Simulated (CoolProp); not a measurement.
A single-stage vapour-compression cycle with the fluid: evaporating at 297.15 K (dew point), condensing at 319.15 K (bubble point), superheat 0 K, subcooling 8 K, compressor efficiency 0.6, no pressure losses. The same conditions are run with several fluids, on thermodynamics alone (safety and materials aside).

Model: reference Helmholtz-energy equation of state of each fluid (benzene: Thol 2012; R1234yf: Lemmon 2022; R1123: Akasaka 2020; n-perfluoropentane: Gao 2022; trans-2-butene: Lemmon 2005; R143a: Lemmon and Jacobsen 2000), in CoolProp.

Rank benzene, R1234yf, R1123, n-perfluoropentane, trans-2-butene, R143a by cooling COP, highest first.

benzene (7.97), trans-2-butene (7.82), n-perfluoropentane (7.68), R1234yf (7.43), R143a (7.09), R1123 (6.55)

```tsv
fluid	pressure ratio	discharge temperature (K)	refrigerating effect (kJ/kg)	volumetric capacity (kJ/m³)
benzene	2.56	343.1	410	158
R1234yf	1.78	323.4	126	4660
R1123	1.67	330.6	116	11400
n-perfluoropentane	2.16	319.2	77.3	787
trans-2-butene	1.91	328.2	349	1940
R143a	1.71	328.0	137	7680
```

The compression ends wet for: n-perfluoropentane.
